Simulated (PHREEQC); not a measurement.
Predominance of Al at 25 °C: total Al 0.0007 mol/kgw, in an inert sodium salt; pH is set by adding NaOH or an inert acid, and the ionic strength runs from 0.012 to 0.54 mol/kgw over the map. No CO2 enters from the air. The second axis is log10 of total S(6) in mol/kgw; Al is present as Al, under 0.21 atm of O2. Solids allowed: Gibbsite, Basaluminite. Others were left out.  Each point names the form that holds most of the Al.

Model: ion-association model, wateq4f.dat, run in PHREEQC.

```
log total S(6) | pH from 1 to 9 in steps of 0.67
  -0.9 | 3333331111111
 -1.32 | 3333331111111
 -1.73 | 2333331111111
 -2.15 | 2333311111111
 -2.57 | 2233311111111
 -2.98 | 2222211111111
  -3.4 | 2222211111111
 -3.82 | 2222211111111
 -4.23 | 2222211111111
 -4.65 | 2222211111111
 -5.07 | 2222211111111
 -5.48 | 2222211111111
  -5.9 | 2222211111111
```

Key: 1 = Gibbsite (solid), 2 = Al+3, 3 = AlSO4+.

Phases and species missing from the database can't appear, and slow reactions may keep a real system off this map.
